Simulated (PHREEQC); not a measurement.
0.31 g of hydrous ferric oxide (600 m²/g; 0.2 weak and 0.005 strong sites per Fe, Dzombak-Morel constants, diffuse double layer) in 1 kg of water with 0.05 mol/kgw of an inert sodium salt and 1.7 mmol/kgw CdCl2 and 0.11 mmol/kgw NiCl2, at 25 °C; the pH is set by adding NaOH or the inert anion's acid. O2 is buffered at 0.21 atm. No CO2 enters from the air. Precipitation was switched off in this run.

Computed with PHREEQC (ion-association model, wateq4f.dat).

Q: Predict Cd sorbed (%), Ni sorbed (%), surface charge σ (C/m²) at pH = 5, 7.67.

A: 
```json
[
 {"pH": "5", "Cd sorbed (%)": "0.3", "Ni sorbed (%)": "0.3", "surface charge σ (C/m²)": "0.186"},
 {"pH": "7.67", "Cd sorbed (%)": "16.6", "Ni sorbed (%)": "35.9", "surface charge σ (C/m²)": "0.060"}
]
```

Along this series the solution becomes supersaturated in solids that the run did not let form, among them Cd(OH)2, CdOHCl, Ni(OH)2. Species that the database lacks are ignored. The oxide is taken as insoluble; below pH 4 it would dissolve.
